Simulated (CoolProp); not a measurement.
The fluid at 298.15 K and 0.322 MPa flows at 0.068 m/s in a round tube of 12.7 mm bore and 45 µm roughness, fully developed (64/Re and Nu = 3.66 if laminar; Colebrook and Gnielinski if turbulent). The same conditions are run with several fluids, on thermodynamics alone (safety and materials aside).

Model: reference Helmholtz-energy equation of state of each fluid (C3F8 (R218): Lemmon 2006; ammonia: Gao 2020; R152A: Outcalt 1996; R1234yf: Lemmon 2022; oxygen: Schmidt 1985), in CoolProp.

| fluid | Reynolds number | Darcy friction factor | pressure drop (Pa/m) | heat-transfer coefficient (W/(m² K)) | mass flow (kg/h) |
|---|---|---|---|---|---|
| C3F8 (R218) | 1860 | 0.0344 | 0.165 | 3.59 | 0.816 |
| ammonia | 197 | 0.325 | 0.135 | 7.26 | 0.0710 |
| R152A | 715 | 0.0895 | 0.150 | 4.15 | 0.286 |
| R1234yf | 1110 | 0.0575 | 0.167 | 3.97 | 0.496 |
| oxygen | 175 | 0.366 | 0.278 | 7.62 | 0.129 |

Transport values come from each fluid's own correlations; those of C3F8 (R218), R152A, R1234yf are estimates that may be off by 10 % or more.
